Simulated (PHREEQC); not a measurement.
30 mol of Sylvite (KCl) is brought to equilibrium with 1 kg of water holding 0.25 mol CaCl2, at 25 °C and several pressures. The system is closed to CO2. The run lets Sylvite, Portlandite precipitate or redissolve, and no other solid.

The numbers come from PHREEQC with the Pitzer model, pitzer.dat.

| P (atm) | dissolved K (mol/kgw) | dissolved Cl (mol/kgw) |
|---|---|---|
| 1 | 4.49 | 4.99 |
| 50 | 4.51 | 5.01 |
| 100 | 4.53 | 5.03 |
| 200 | 4.56 | 5.06 |
| 300 | 4.59 | 5.09 |
| 400 | 4.62 | 5.12 |
| 500 | 4.64 | 5.14 |
| 600 | 4.66 | 5.16 |
| 800 | 4.68 | 5.18 |
| 1000 | 4.70 | 5.20 |

Species that the database lacks are ignored.
